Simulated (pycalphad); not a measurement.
## Invariant reactions of Cu-Mg

Source of the numbers: pycalphad with the COST 507 light-alloy database (1999); pressure 1 atm. No gas phase is included, though pure Mg would boil below 1600 K. These are 1990s assessments: newer ones move some temperatures and phases. Diffusion is slow at the low end, where real alloys seldom reach equilibrium.

```tsv
type	reaction on cooling	T (K)	Mg in phase 1 (wt.%)	Mg in phase 2 (wt.%)	Mg in phase 3 (wt.%)
eutectic	liquid → fcc + LAVES_C15	998.6	2.8	9.2	14.8
eutectic	liquid → LAVES_C15 + CUMG2	825.5	17.5	36.0	43.3
eutectic	liquid → CUMG2 + hcp	759.7	43.3	66.5	99.87
```

Phases 1 to 3 are ordered by rising Mg content. The map covers 350 K to 1600 K; reactions that its mapper missed or could not classify are not listed.

Database names, with the compositions (at.%) that they take in these runs: LAVES_C15: Cu 64-69 Mg 31-36; CUMG2: Mg 67 Cu 33.
